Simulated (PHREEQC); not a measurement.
Solution (25 °C): 0.0077 mol HF, 0.00023 mol (CH3)4NF and 0.015 mol H3PO4 per kg of water. Closed to the air; pH follows from the charge balance.

Equilibrium calculation in PHREEQC: ion-association model, wateq4f.dat.

This is a speciation only: nothing precipitates in the calculation.

Question: Predict the pH.

Answer: pH 2.13.

Question: In which forms is P present?

Answer: H2PO4- 50 %, H3PO4 50 % of the P.

Complexes and solids missing from the database can't appear. (CH3)4N+ isn't in the database: it is added as a free cation with an ion size of 4 Å. H3PO4, which wateq4f.dat lacks, is added to it with the constant of phreeqc.dat.
